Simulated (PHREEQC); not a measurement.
PHREEQC input (ion-association model, wateq4f.dat):

```
SOLUTION 1
  temp 20
  units mol/kgw
  pH 7 charge
  S(6) 0.05385
  Zn 0.053
  Cl 0.0028
  Na 0.0028
  Mn(2) 0.00085
END
```

Output (species under 1e-12 mol/kgw left out):

```
Initial solution 1.

-----------------------------Solution composition------------------------------

	Elements           Molality       Moles

	Cl                2.800e-03   2.800e-03
	Mn(2)             8.500e-04   8.500e-04
	Na                2.800e-03   2.800e-03
	S(6)              5.385e-02   5.385e-02
	Zn                5.300e-02   5.300e-02

----------------------------Description of solution----------------------------

                                       pH  =   5.646      Charge balance
                                       pe  =   4.000
                        Activity of water  =   0.999
                 Ionic strength (mol/kgw)  =   1.173e-01
                       Mass of water (kg)  =   1.000e+00
                 Total alkalinity (eq/kg)  =   2.292e-14
                       Temperature (°C)  =  20.00
                  Electrical balance (eq)  =  -1.866e-10
 Percent error, 100*(Cat-|An|)/(Cat+|An|)  =  -0.00
                               Iterations  =  11
                                  Total H  = 1.110124e+02
                                  Total O  = 5.572162e+01

----------------------------Distribution of species----------------------------

                                               Log       Log       Log    mole V
   Species          Molality    Activity  Molality  Activity     Gamma  cm³/mol

   H+              2.756e-06   2.260e-06    -5.560    -5.646    -0.086      0.00
   OH-             3.994e-09   3.000e-09    -8.399    -8.523    -0.124     (0)
   H2O             5.551e+01   9.986e-01     1.744    -0.001     0.000     18.05
Cl            2.800e-03
   Cl-             2.734e-03   2.062e-03    -2.563    -2.686    -0.123     (0)
   ZnCl+           6.321e-05   4.800e-05    -4.199    -4.319    -0.120     (0)
   MnCl+           2.325e-06   1.801e-06    -5.634    -5.745    -0.111     (0)
   ZnOHCl          3.178e-07   3.265e-07    -6.498    -6.486     0.012     (0)
   ZnCl2           9.882e-08   1.015e-07    -7.005    -6.993     0.012     (0)
   MnCl2           1.577e-09   1.621e-09    -8.802    -8.790     0.012     (0)
   ZnCl3-          2.999e-10   2.278e-10    -9.523    -9.643    -0.120     (0)
   MnCl3-          1.188e-12   9.201e-13   -11.925   -12.036    -0.111     (0)
Mn(2)         8.500e-04
   Mn+2            5.563e-04   2.144e-04    -3.255    -3.669    -0.414     (0)
   MnSO4           2.914e-04   2.994e-04    -3.536    -3.524     0.012     (0)
   MnCl+           2.325e-06   1.801e-06    -5.634    -5.745    -0.111     (0)
   MnOH+           2.077e-09   1.609e-09    -8.683    -8.793    -0.111     (0)
   MnCl2           1.577e-09   1.621e-09    -8.802    -8.790     0.012     (0)
   MnCl3-          1.188e-12   9.201e-13   -11.925   -12.036    -0.111     (0)
Na            2.800e-03
   Na+             2.688e-03   2.083e-03    -2.571    -2.681    -0.111     (0)
   NaSO4-          1.121e-04   8.744e-05    -3.950    -4.058    -0.108     (0)
S(6)          5.385e-02
   SO4-2           2.430e-02   8.651e-03    -1.614    -2.063    -0.448     (0)
   ZnSO4           2.055e-02   2.111e-02    -1.687    -1.676     0.012     (0)
   Zn(SO4)2-2      4.300e-03   1.544e-03    -2.367    -2.811    -0.445     (0)
   MnSO4           2.914e-04   2.994e-04    -3.536    -3.524     0.012     (0)
   NaSO4-          1.121e-04   8.744e-05    -3.950    -4.058    -0.108     (0)
   HSO4-           2.227e-06   1.708e-06    -5.652    -5.767    -0.115     (0)
Zn            5.300e-02
   Zn+2            2.808e-02   1.083e-02    -1.552    -1.966    -0.414     (0)
   ZnSO4           2.055e-02   2.111e-02    -1.687    -1.676     0.012     (0)
   Zn(SO4)2-2      4.300e-03   1.544e-03    -2.367    -2.811    -0.445     (0)
   ZnCl+           6.321e-05   4.800e-05    -4.199    -4.319    -0.120     (0)
   ZnOH+           4.607e-06   3.566e-06    -5.337    -5.448    -0.111     (0)
   ZnOHCl          3.178e-07   3.265e-07    -6.498    -6.486     0.012     (0)
   ZnCl2           9.882e-08   1.015e-07    -7.005    -6.993     0.012     (0)
   Zn(OH)2         2.590e-08   2.661e-08    -7.587    -7.575     0.012     (0)
   ZnCl3-          2.999e-10   2.278e-10    -9.523    -9.643    -0.120     (0)

------------------------------Saturation indices-------------------------------

  Phase               SI** log IAP   log K(293 K,   1 atm)

  Bianchite        -2.27     -4.03   -1.76  ZnSO4:6H2O
  Birnessite      -16.69     26.91   43.60  MnO2
  Goslarite        -2.03     -4.03   -2.00  ZnSO4:7H2O
  H2(g)           -19.29    -22.42   -3.13  H2
  H2O(g)           -1.64     -0.00    1.64  H2O
  Halite           -6.94     -5.37    1.57  NaCl
  Hausmannite     -20.13     42.16   62.29  Mn3O4
  Manganite        -8.07     17.27   25.34  MnOOH
  Mirabilite       -6.08     -7.43   -1.35  Na2SO4:10H2O
  MnCl2:4H2O      -11.54     -9.04    2.49  MnCl2:4H2O
  MnSO4            -8.59     -5.73    2.86  MnSO4
  Nsutite         -15.65     26.91   42.56  MnO2
  O2(g)           -46.33    -49.18   -2.85  O2
  Pyrochroite      -7.58      7.62   15.20  Mn(OH)2
  Pyrolusite      -15.28     26.91   42.19  MnO2
  Thenardite       -7.25     -7.43   -0.17  Na2SO4
  Zincite(c)       -2.09      9.33   11.41  ZnO
  Zincosite        -7.28     -4.03    3.25  ZnSO4
  Zn(OH)2-a        -3.13      9.32   12.45  Zn(OH)2
  Zn(OH)2-b        -2.43      9.32   11.75  Zn(OH)2
  Zn(OH)2-c        -2.88      9.32   12.20  Zn(OH)2
  Zn(OH)2-e        -2.18      9.32   11.50  Zn(OH)2
  Zn(OH)2-g        -2.39      9.32   11.71  Zn(OH)2
  Zn2(OH)2SO4      -2.20      5.30    7.50  Zn2(OH)2SO4
  Zn2(OH)3Cl       -4.88     10.32   15.20  Zn2(OH)3Cl
  Zn3O(SO4)2      -18.53      1.27   19.80  ZnO:2ZnSO4
  Zn4(OH)6SO4      -4.45     23.95   28.40  Zn4(OH)6SO4
  Zn5(OH)8Cl2      -8.54     29.96   38.50  Zn5(OH)8Cl2
  ZnCl2           -14.59     -7.34    7.25  ZnCl2
  ZnMetal         -36.18     -9.97   26.22  Zn
  ZnO(a)           -1.98      9.33   11.31  ZnO
  ZnSO4:H2O        -3.59     -4.03   -0.44  ZnSO4:H2O

**For a gas, SI = log10(fugacity). Fugacity = pressure * phi / 1 atm.
  For ideal gases, phi = 1.
```

This is a speciation only: nothing precipitates in the calculation. Rows of some solids may be left out of the saturation table. The pe isn't typed and stays at its default of 4, so the indices of metals, sulfur and redox gases mean little.
